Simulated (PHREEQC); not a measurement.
30 mol of Barite (BaSO4) is brought to equilibrium with 1 kg of water, at 56 °C and several pressures. The system is closed to CO2. Solids allowed: Barite. Others were left out.

All values are PHREEQC results (Pitzer model, pitzer.dat), not measurements.

**Question.** Predict dissolved Ba (mol/kgw), dissolved S (mol/kgw) at P (atm) = 400, 800.

**Answer.** 
| P (atm) | dissolved Ba (mol/kgw) | dissolved S (mol/kgw) |
|---|---|---|
| 400 | 2.30e-5 | 2.30e-5 |
| 800 | 3.09e-5 | 3.09e-5 |

Constants without temperature data keep their 25 °C values here.
